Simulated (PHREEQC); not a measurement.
PHREEQC input (ion-association model, phreeqc.dat):

```
SOLUTION 1
  temp 25
  units mol/kgw
  pH 7 charge
  F 0.0894
  K 0.0004
  Si 1.2e-05
  Cl 0.11
  Na 0.029
END
```

Output (species under 1e-08 mol/kgw left out):

```
Initial solution 1.

-----------------------------Solution composition------------------------------

	Elements           Molality       Moles

	Cl                1.100e-01   1.100e-01
	F                 8.940e-02   8.940e-02
	K                 4.000e-04   4.000e-04
	Na                2.900e-02   2.900e-02
	Si                1.200e-05   1.200e-05

----------------------------Description of solution----------------------------

                                       pH  =   1.171      Charge balance
                                       pe  =   4.000
    Specific Conductance (µS/cm,  25°C)  = 31982
                        Density (g/cm³)  =   1.00039
                               Volume (L)  =   1.00606
                        Activity of water  =   0.995
                 Ionic strength (mol/kgw)  =   1.116e-01
                       Mass of water (kg)  =   1.000e+00
                 Total alkalinity (eq/kg)  =  -1.700e-01
                       Temperature (°C)  =  25.00
                  Electrical balance (eq)  =  -4.850e-17
 Percent error, 100*(Cat-|An|)/(Cat+|An|)  =  -0.00
                               Iterations  =  17
                                  Total H  = 1.111824e+02
                                  Total O  = 5.550622e+01

----------------------------Distribution of species----------------------------

                                               Log       Log       Log    mole V
   Species          Molality    Activity  Molality  Activity     Gamma  cm³/mol

   H+              8.220e-02   6.748e-02    -1.085    -1.171    -0.086      0.00
   H2O             5.551e+01   9.947e-01     1.744    -0.002     0.000     18.07
Cl            1.100e-01
   Cl-             1.100e-01   8.345e-02    -0.959    -1.079    -0.120     18.36
F             8.940e-02
   HF              8.735e-02   8.963e-02    -1.059    -1.048     0.011     12.50
   F-              1.176e-03   8.857e-04    -2.930    -3.053    -0.123     -1.03
   HF2-            3.930e-04   3.046e-04    -3.406    -3.516    -0.111     22.35
   SiF6-2          1.200e-05   4.356e-06    -4.921    -5.361    -0.440     43.71
   NaF             1.121e-05   1.151e-05    -4.950    -4.939     0.011      7.26
K             4.000e-04
   K+              4.000e-04   3.024e-04    -3.398    -3.519    -0.121      9.25
Na            2.900e-02
   Na+             2.899e-02   2.258e-02    -1.538    -1.646    -0.109     -1.07
   NaF             1.121e-05   1.151e-05    -4.950    -4.939     0.011      7.26
Si            1.200e-05
   SiF6-2          1.200e-05   4.356e-06    -4.921    -5.361    -0.440     43.71

------------------------------Saturation indices-------------------------------

  Phase               SI** log IAP   log K(298 K,   1 atm)

  Chalcedony       -8.99    -12.55   -3.55  SiO2
  H2(g)           -10.39    -13.49   -3.10  H2
  H2O(g)           -1.51     -0.00    1.50  H2O
  Halite           -4.29     -2.72    1.57  NaCl
  O2(g)           -62.51    -65.40   -2.89  O2
  Quartz           -8.57    -12.55   -3.98  SiO2
  SiO2(a)          -9.83    -12.55   -2.71  SiO2
  Sylvite          -5.50     -4.60    0.90  KCl

**For a gas, SI = log10(fugacity). Fugacity = pressure * phi / 1 atm.
  For ideal gases, phi = 1.
```

No solid was allowed to form. SiF6-2 is the database's only silicon fluoride. Rows of some solids may be left out of the saturation table. The pe isn't typed and stays at its default of 4, so the indices of metals, sulfur and redox gases mean little.
